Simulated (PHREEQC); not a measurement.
Solution A (0.17 mol/kgw TMAH and 0.0019 mol/kgw CO2) is mixed with solution B (0.0013 mol/kgw KH2PO4, 4.8e-05 mol/kgw NaF and 0.0031 mol/kgw NaCl) at 25 °C; shares are by mass of water, 1 kg in all. O2 is buffered at 0.21 atm. CO2 from the air is kept out. Solids allowed: Halite, Sylvite. Others were left out.

Computed with PHREEQC (ion-association model, phreeqc.dat).

```
share of solution B     pH  H2PO4- (mol/kgw)  PO4-3 (mol/kgw)  HPO4-2 (mol/kgw)
-------------------  -----  ----------------  ---------------  ----------------
0                    13.07                 0                0                 0
0.1                    [?]          3.24e-12         0.000125           5.08e-6
0.2                  12.99          8.74e-12         0.000248               [?]
0.3                  12.93          1.84e-11         0.000368           2.15e-5
0.4                  12.87          3.60e-11         0.000485               [?]
0.5                  12.80          7.05e-11         0.000594           5.58e-5
0.6                  12.70          1.45e-10         0.000691           8.86e-5
0.7                  12.58               [?]         0.000764          0.000145
0.8                  12.41          9.41e-10              [?]          0.000256
0.9                  12.10           4.35e-9         0.000644          0.000524
1                     5.06           0.00129         8.47e-13           1.13e-5
```

Task: What belongs in the gaps?

Result: 
- 0.1, pH: 13.03
- 0.2, HPO4-2 (mol/kgw): 1.20e-5
- 0.4, HPO4-2 (mol/kgw): 3.52e-5
- 0.7, H2PO4- (mol/kgw): 3.32e-10
- 0.8, PO4-3 (mol/kgw): 0.000783

(CH3)4N+ isn't in the database: it is added as a free cation with an ion size of 4 Å.
